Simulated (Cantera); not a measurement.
A Cantera script and what it prints.

```python
import numpy as np
import cantera as ct

gas_names = [...]  # 151 gases of nasa_gas.yaml made of C, H, N, O, Si
cond_names = """
    C(gr) C6H6(L) C7H8(L) C8H18(L),n-octa H2O(s) H2O(L) Si(cr) Si(L) SiC(b) SiO2(Lqz) SiO2(hqz) SiO2(L)
    Si2N2O(s) Si3N4(a)
""".split()


# ... load() reads the species with a 1 bar reference pressure and builds the phases ...
atoms = {
    'TEOS': {'Si': 1, 'C': 8, 'H': 20, 'O': 4},
    'CO2': {'C': 1, 'O': 2},
    'H2': {'H': 2},
    'NO': {'N': 1, 'O': 1},
}
top_T = {'C(gr)': 4500, 'SiC(b)': 3050, 'Si2N2O(s)': 2100, 'Si3N4(a)': 2400}  # K; cautious upper limits of use, not melting points


# ... equilibrate(T, P, feed) seeds the gas with the atoms and calls Mixture.equilibrate('TP', solver="vcs", rtol=1e-11, max_steps=5000) ...
results = []
P = 630  # Pa
for T in [1300, 1350, 1400, 1450, 1500, 1550, 1600, 1650, 1700, 1750]:
    for m in [0.98, 1.3, 1.7, 2.3, 3, 4, 5.3, 7.1, 9.4, 12, 17, 22]:
        feed = {'TEOS': 1, 'CO2': 0.12, 'H2': m, 'NO': 0.47}  # mol
        mix = equilibrate(T, P, feed)
        results.append((T, P, feed, dict(zip(mix.species_names, mix.species_moles))))

for T, P, feed, n in results:
    print(f"{T:7g} {feed['H2']:10.4g}  " + (" + ".join(c for c in cond_names if n.get(c, 0) > 1e-12) or "gas only"))
```

Output:

```
   1300       0.98  C(gr) + SiO2(hqz) + Si2N2O(s)
   1300        1.3  C(gr) + SiO2(hqz) + Si2N2O(s)
   1300        1.7  C(gr) + SiO2(hqz) + Si2N2O(s)
   1300        2.3  C(gr) + SiO2(hqz) + Si2N2O(s)
   1300          3  C(gr) + SiO2(hqz) + Si2N2O(s)
   1300          4  C(gr) + SiO2(hqz) + Si2N2O(s)
   1300        5.3  C(gr) + SiO2(hqz) + Si2N2O(s)
   1300        7.1  C(gr) + SiO2(hqz) + Si2N2O(s)
   1300        9.4  C(gr) + SiO2(hqz) + Si2N2O(s)
   1300         12  C(gr) + SiO2(hqz) + Si2N2O(s)
   1300         17  C(gr) + SiO2(hqz) + Si2N2O(s)
   1300         22  C(gr) + SiO2(hqz) + Si2N2O(s)
   1350       0.98  C(gr) + SiC(b) + SiO2(hqz) + Si2N2O(s)
   1350        1.3  C(gr) + SiC(b) + SiO2(hqz) + Si2N2O(s)
   1350        1.7  C(gr) + SiC(b) + SiO2(hqz) + Si2N2O(s)
   1350        2.3  C(gr) + SiC(b) + SiO2(hqz) + Si2N2O(s)
   1350          3  C(gr) + SiC(b) + SiO2(hqz) + Si2N2O(s)
   1350          4  C(gr) + SiC(b) + Si2N2O(s)
   1350        5.3  C(gr) + SiC(b) + Si2N2O(s)
   1350        7.1  C(gr) + SiC(b) + Si2N2O(s)
   1350        9.4  C(gr) + SiC(b) + Si2N2O(s)
   1350         12  C(gr) + SiC(b) + Si2N2O(s)
   1350         17  C(gr) + SiC(b) + Si2N2O(s)
   1350         22  C(gr) + SiC(b) + Si2N2O(s)
   1400       0.98  C(gr) + SiC(b) + Si2N2O(s)
   1400        1.3  C(gr) + SiC(b) + Si2N2O(s)
   1400        1.7  C(gr) + SiC(b) + Si2N2O(s)
   1400        2.3  C(gr) + SiC(b) + Si2N2O(s)
   1400          3  C(gr) + SiC(b) + Si2N2O(s)
   1400          4  C(gr) + SiC(b) + Si2N2O(s)
   1400        5.3  C(gr) + SiC(b) + Si2N2O(s)
   1400        7.1  C(gr) + SiC(b) + Si2N2O(s)
   1400        9.4  C(gr) + SiC(b) + Si2N2O(s)
   1400         12  C(gr) + SiC(b)
   1400         17  C(gr) + SiC(b)
   1400         22  C(gr) + SiC(b)
   1450       0.98  C(gr) + SiC(b)
   1450        1.3  C(gr) + SiC(b)
   1450        1.7  C(gr) + SiC(b)
   1450        2.3  C(gr) + SiC(b)
   1450          3  C(gr) + SiC(b)
   1450          4  C(gr) + SiC(b)
   1450        5.3  C(gr) + SiC(b)
   1450        7.1  C(gr) + SiC(b)
   1450        9.4  C(gr) + SiC(b)
   1450         12  C(gr) + SiC(b)
   1450         17  C(gr) + SiC(b)
   1450         22  C(gr) + SiC(b)
   1500       0.98  C(gr) + SiC(b)
   1500        1.3  C(gr) + SiC(b)
   1500        1.7  C(gr) + SiC(b)
   1500        2.3  C(gr) + SiC(b)
   1500          3  C(gr) + SiC(b)
   1500          4  C(gr) + SiC(b)
   1500        5.3  C(gr) + SiC(b)
   1500        7.1  C(gr) + SiC(b)
   1500        9.4  C(gr) + SiC(b)
   1500         12  C(gr) + SiC(b)
   1500         17  C(gr) + SiC(b)
   1500         22  C(gr) + SiC(b)
   1550       0.98  C(gr) + SiC(b)
   1550        1.3  C(gr) + SiC(b)
   1550        1.7  C(gr) + SiC(b)
   1550        2.3  C(gr) + SiC(b)
   1550          3  C(gr) + SiC(b)
   1550          4  C(gr) + SiC(b)
   1550        5.3  C(gr) + SiC(b)
   1550        7.1  C(gr) + SiC(b)
   1550        9.4  C(gr) + SiC(b)
   1550         12  C(gr) + SiC(b)
   1550         17  C(gr) + SiC(b)
   1550         22  C(gr) + SiC(b)
   1600       0.98  C(gr) + SiC(b)
   1600        1.3  C(gr) + SiC(b)
   1600        1.7  C(gr) + SiC(b)
   1600        2.3  C(gr) + SiC(b)
   1600          3  C(gr) + SiC(b)
   1600          4  C(gr) + SiC(b)
   1600        5.3  C(gr) + SiC(b)
   1600        7.1  C(gr) + SiC(b)
   1600        9.4  C(gr) + SiC(b)
   1600         12  C(gr) + SiC(b)
   1600         17  C(gr) + SiC(b)
   1600         22  C(gr) + SiC(b)
   1650       0.98  C(gr) + SiC(b)
   1650        1.3  C(gr) + SiC(b)
   1650        1.7  C(gr) + SiC(b)
   1650        2.3  C(gr) + SiC(b)
   1650          3  C(gr) + SiC(b)
   1650          4  C(gr) + SiC(b)
   1650        5.3  C(gr) + SiC(b)
   1650        7.1  C(gr) + SiC(b)
   1650        9.4  C(gr) + SiC(b)
   1650         12  C(gr) + SiC(b)
   1650         17  C(gr) + SiC(b)
   1650         22  C(gr) + SiC(b)
   1700       0.98  C(gr) + SiC(b)
   1700        1.3  C(gr) + SiC(b)
   1700        1.7  C(gr) + SiC(b)
   1700        2.3  C(gr) + SiC(b)
   1700          3  C(gr) + SiC(b)
   1700          4  C(gr) + SiC(b)
   1700        5.3  C(gr) + SiC(b)
   1700        7.1  C(gr) + SiC(b)
   1700        9.4  C(gr) + SiC(b)
   1700         12  C(gr) + SiC(b)
   1700         17  C(gr) + SiC(b)
   1700         22  C(gr) + SiC(b)
   1750       0.98  C(gr) + SiC(b)
   1750        1.3  C(gr) + SiC(b)
   1750        1.7  C(gr) + SiC(b)
   1750        2.3  C(gr) + SiC(b)
   1750          3  C(gr) + SiC(b)
   1750          4  C(gr) + SiC(b)
   1750        5.3  C(gr) + SiC(b)
   1750        7.1  C(gr) + SiC(b)
   1750        9.4  C(gr) + SiC(b)
   1750         12  C(gr) + SiC(b)
   1750         17  C(gr) + SiC(b)
   1750         22  C(gr) + SiC(b)
```

Method: chemical equilibrium by Gibbs-energy minimisation in Cantera with the NASA 1993 tables (ideal gas, pure condensed phases). The feed counts by its element totals alone. Mutual solubility and eutectic melting of coexisting phases are not modelled. The tables hold silica as quartz up to 1696 K and as liquid above; real silica turns to tridymite and cristobalite and melts near 1996 K.
